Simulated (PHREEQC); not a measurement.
Synthetic water in mg/kgw, 20 °C, pH 6.87, pe 2:

| constituent | mg/kgw |
|---|---|
| Na | 30.4 |
| K | 0.244 |
| Ca | 7.32 |
| Mg | 4.95 |
| Cl | 30.5 |
| S(6) as SO4 | 29.8 |
| Alkalinity as HCO3 | 36.4 |
| Mn(2) | 0.241 |
| F | 0.0513 |
| Br | 0.148 |
| Si as SiO2 | 0.526 |
| Sr | 0.0856 |
| Ba | 0.392 |

Cl is adjusted to close the charge balance.
Valence states are taken as typed.

The numbers come from PHREEQC with the ion-association model, wateq4f.dat.

Question: The ionic strength comes out as 0.00276 mol/kgw. What activity coefficients do Na+, Mn+2, K+, Cl-, Mg+2 get?

Answer: Na+ 0.94, Mn+2 0.80, K+ 0.94, Cl- 0.94, Mg+2 0.80.

No solid was allowed to form. Examples of supersaturated solids here: Barite. Others may be too. Species that the database lacks are ignored. SiF6-2 is the database's only silicon fluoride.
